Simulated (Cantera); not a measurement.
Input (Python, Cantera) and output of one run.

```python
import numpy as np
import cantera as ct

gas_names = [...]  # 123 gases of nasa_gas.yaml made of C, H, O, Si
cond_names = """
    C(gr) C6H6(L) C7H8(L) C8H18(L),n-octa H2O(s) H2O(L) Si(cr) Si(L) SiC(b) SiO2(Lqz) SiO2(hqz) SiO2(L)
""".split()


# ... load() reads the species with a 1 bar reference pressure and builds the phases ...
atoms = {
    'SiC': {'Si': 1, 'C': 1},
    'O2': {'O': 2},
    'H2': {'H': 2},
    'CO2': {'C': 1, 'O': 2},
}
top_T = {'C(gr)': 4500, 'SiC(b)': 3050}  # K; cautious upper limits of use, not melting points


# ... equilibrate(T, P, feed) seeds the gas with the atoms and calls Mixture.equilibrate('TP', solver="gibbs", rtol=1e-10, max_steps=50000) ...
results = []
P = 100000  # Pa
for T in [1025, 1125, 1225, 1325, 1425, 1525, 1625, 1725, 1825]:
    for m in [0.32, 0.38, 0.46, 0.56, 0.67, 0.81, 0.98, 1.2, 1.4, 1.7]:
        feed = {'SiC': 1, 'O2': m, 'H2': 4.9, 'CO2': 0.95}  # mol
        mix = equilibrate(T, P, feed)
        results.append((T, P, feed, dict(zip(mix.species_names, mix.species_moles))))

for T, P, feed, n in results:
    print(f"{T:7g} {feed['O2']:10.4g}  " + (" + ".join(c for c in cond_names if n.get(c, 0) > 1e-12) or "gas only"))
```

It prints:

```
   1025       0.32  C(gr) + SiO2(hqz)
   1025       0.38  C(gr) + SiO2(hqz)
   1025       0.46  C(gr) + SiO2(hqz)
   1025       0.56  C(gr) + SiO2(hqz)
   1025       0.67  C(gr) + SiO2(hqz)
   1025       0.81  C(gr) + SiO2(hqz)
   1025       0.98  C(gr) + SiO2(hqz)
   1025        1.2  SiO2(hqz)
   1025        1.4  SiO2(hqz)
   1025        1.7  SiO2(hqz)
   1125       0.32  C(gr) + SiO2(hqz)
   1125       0.38  C(gr) + SiO2(hqz)
   1125       0.46  C(gr) + SiO2(hqz)
   1125       0.56  C(gr) + SiO2(hqz)
   1125       0.67  C(gr) + SiO2(hqz)
   1125       0.81  C(gr) + SiO2(hqz)
   1125       0.98  C(gr) + SiO2(hqz)
   1125        1.2  SiO2(hqz)
   1125        1.4  SiO2(hqz)
   1125        1.7  SiO2(hqz)
   1225       0.32  C(gr) + SiO2(hqz)
   1225       0.38  C(gr) + SiO2(hqz)
   1225       0.46  C(gr) + SiO2(hqz)
   1225       0.56  C(gr) + SiO2(hqz)
   1225       0.67  C(gr) + SiO2(hqz)
   1225       0.81  C(gr) + SiO2(hqz)
   1225       0.98  C(gr) + SiO2(hqz)
   1225        1.2  SiO2(hqz)
   1225        1.4  SiO2(hqz)
   1225        1.7  SiO2(hqz)
   1325       0.32  C(gr) + SiO2(hqz)
   1325       0.38  C(gr) + SiO2(hqz)
   1325       0.46  C(gr) + SiO2(hqz)
   1325       0.56  C(gr) + SiO2(hqz)
   1325       0.67  C(gr) + SiO2(hqz)
   1325       0.81  C(gr) + SiO2(hqz)
   1325       0.98  C(gr) + SiO2(hqz)
   1325        1.2  SiO2(hqz)
   1325        1.4  SiO2(hqz)
   1325        1.7  SiO2(hqz)
   1425       0.32  C(gr) + SiO2(hqz)
   1425       0.38  C(gr) + SiO2(hqz)
   1425       0.46  C(gr) + SiO2(hqz)
   1425       0.56  C(gr) + SiO2(hqz)
   1425       0.67  C(gr) + SiO2(hqz)
   1425       0.81  C(gr) + SiO2(hqz)
   1425       0.98  C(gr) + SiO2(hqz)
   1425        1.2  SiO2(hqz)
   1425        1.4  SiO2(hqz)
   1425        1.7  SiO2(hqz)
   1525       0.32  C(gr) + SiO2(hqz)
   1525       0.38  C(gr) + SiO2(hqz)
   1525       0.46  C(gr) + SiO2(hqz)
   1525       0.56  C(gr) + SiO2(hqz)
   1525       0.67  C(gr) + SiO2(hqz)
   1525       0.81  C(gr) + SiO2(hqz)
   1525       0.98  C(gr) + SiO2(hqz)
   1525        1.2  SiO2(hqz)
   1525        1.4  SiO2(hqz)
   1525        1.7  SiO2(hqz)
   1625       0.32  C(gr) + SiC(b) + SiO2(hqz)
   1625       0.38  C(gr) + SiC(b) + SiO2(hqz)
   1625       0.46  C(gr) + SiO2(hqz)
   1625       0.56  C(gr) + SiO2(hqz)
   1625       0.67  C(gr) + SiO2(hqz)
   1625       0.81  C(gr) + SiO2(hqz)
   1625       0.98  C(gr) + SiO2(hqz)
   1625        1.2  SiO2(hqz)
   1625        1.4  SiO2(hqz)
   1625        1.7  SiO2(hqz)
   1725       0.32  SiC(b) + SiO2(L)
   1725       0.38  SiC(b) + SiO2(L)
   1725       0.46  SiC(b) + SiO2(L)
   1725       0.56  SiC(b) + SiO2(L)
   1725       0.67  SiC(b) + SiO2(L)
   1725       0.81  SiC(b) + SiO2(L)
   1725       0.98  SiC(b) + SiO2(L)
   1725        1.2  SiO2(L)
   1725        1.4  SiO2(L)
   1725        1.7  SiO2(L)
   1825       0.32  SiC(b) + SiO2(L)
   1825       0.38  SiC(b) + SiO2(L)
   1825       0.46  SiC(b) + SiO2(L)
   1825       0.56  SiC(b) + SiO2(L)
   1825       0.67  SiC(b) + SiO2(L)
   1825       0.81  SiC(b) + SiO2(L)
   1825       0.98  SiO2(L)
   1825        1.2  SiO2(L)
   1825        1.4  SiO2(L)
   1825        1.7  SiO2(L)
```

These are equilibrium values from Cantera (NASA tables, ideal gas, pure condensed phases), not measurements of a reactor. Mutual solubility and eutectic melting of coexisting phases are not modelled. The tables hold silica as quartz up to 1696 K and as liquid above; real silica turns to tridymite and cristobalite and melts near 1996 K.
